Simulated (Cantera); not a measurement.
An adiabatic, constant-pressure homogeneous reactor starts with C2H4 : O2 : N2 = 1 : 5.36 : 18.2 (molar parts), at 998 K and 3.45 atm. Integrator tolerance rtol = 1e-08.

Model: GRI-Mech 3.0 (53 species, 325 reactions), integrated in Cantera. GRI-Mech 3.0 was tuned for natural gas; its chemistry of ethylene as a main component is partial and can be far from experiment. Below about 1000 K GRI-Mech 3.0 lacks low-temperature oxidation paths.

Question: What does this change do: pressure from 3.45 atm to 1.38 atm?

Answer: 
| quantity | before | after |
|---|---|---|
| time of steepest temperature rise | 0.143 s | 0.164 s |
| temperature at 0.500 s | 2337 K | 2323 K |
| equilibrium temperature | 2337 K | 2323 K |
| x(C2H4) at 0.500 s | <1e-12 (gas-phase equilibrium <1e-12) | <1e-12 (gas-phase equilibrium <1e-12) |
| x(O2) at 0.500 s | 0.0901 (gas-phase equilibrium 0.0901) | 0.0902 (gas-phase equilibrium 0.0902) |
| x(NO2) at 0.500 s | 1.40e-5 (gas-phase equilibrium 1.40e-5) | 8.77e-6 (gas-phase equilibrium 8.78e-6) |
| x(CH2) at 0.500 s | <1e-12 (gas-phase equilibrium <1e-12) | <1e-12 (gas-phase equilibrium <1e-12) |
| x(NO) at 0.500 s | 0.0107 (gas-phase equilibrium 0.0107) | 0.0104 (gas-phase equilibrium 0.0104) |
| x(C2H) at 0.500 s | <1e-12 (gas-phase equilibrium <1e-12) | <1e-12 (gas-phase equilibrium <1e-12) |
| x(CH2CO) at 0.500 s | <1e-12 (gas-phase equilibrium <1e-12) | <1e-12 (gas-phase equilibrium <1e-12) |

Question: What does this change do: initial temperature 998 to 1823 K?

Answer: 
```
quantity                                                            before                                    after
---------------------------------  ---------------------------------------  ---------------------------------------
time of steepest temperature rise                                  0.143 s                                  4.05 µs
temperature at 0.500 s                                              2337 K                                   2821 K
equilibrium temperature                                             2337 K                                   2821 K
x(C2H4) at 0.500 s                   <1e-12 (gas-phase equilibrium <1e-12)    <1e-12 (gas-phase equilibrium <1e-12)
x(O2) at 0.500 s                     0.0901 (gas-phase equilibrium 0.0901)    0.0851 (gas-phase equilibrium 0.0851)
x(NO2) at 0.500 s                  1.40e-5 (gas-phase equilibrium 1.40e-5)  1.81e-5 (gas-phase equilibrium 1.81e-5)
x(CH2) at 0.500 s                    <1e-12 (gas-phase equilibrium <1e-12)    <1e-12 (gas-phase equilibrium <1e-12)
x(NO) at 0.500 s                     0.0107 (gas-phase equilibrium 0.0107)    0.0230 (gas-phase equilibrium 0.0230)
x(C2H) at 0.500 s                    <1e-12 (gas-phase equilibrium <1e-12)    <1e-12 (gas-phase equilibrium <1e-12)
x(CH2CO) at 0.500 s                  <1e-12 (gas-phase equilibrium <1e-12)    <1e-12 (gas-phase equilibrium <1e-12)
```
